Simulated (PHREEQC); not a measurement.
2.7 g of hydrous ferric oxide (600 m²/g; 0.2 weak and 0.005 strong sites per Fe, Dzombak-Morel constants, diffuse double layer) in 1 kg of water with 0.001 mol/kgw of an inert sodium salt and 0.00028 mol/kgw CdCl2 and 0.00096 mol/kgw PbCl2, at 25 °C; the pH is set by adding NaOH or the inert anion's acid. Oxygen alone is held at its pressure in air (log pO2 = -0.68). CO2 from the air is kept out. No solid was allowed to form.

The series has 13 steps of pH, from 4 to 12.

Equilibrium calculation in PHREEQC: ion-association model, wateq4f.dat.

Problem. Near which pH is half of the Cd sorbed, and on which side is more sorbed?

Solution. Near pH 7.0, with more sorbed at higher pH.

Problem. Near which pH is half of the Pb sorbed, and on which side is more sorbed?

Solution. Near pH 4.9, with more sorbed at higher pH.

Problem. At which pH does the surface charge pass through zero?

Solution. Near pH 8.6.

Along this series the solution becomes supersaturated in solids that the run did not let form, among them Pb(OH)2. Complexes and solids missing from the database can't appear.
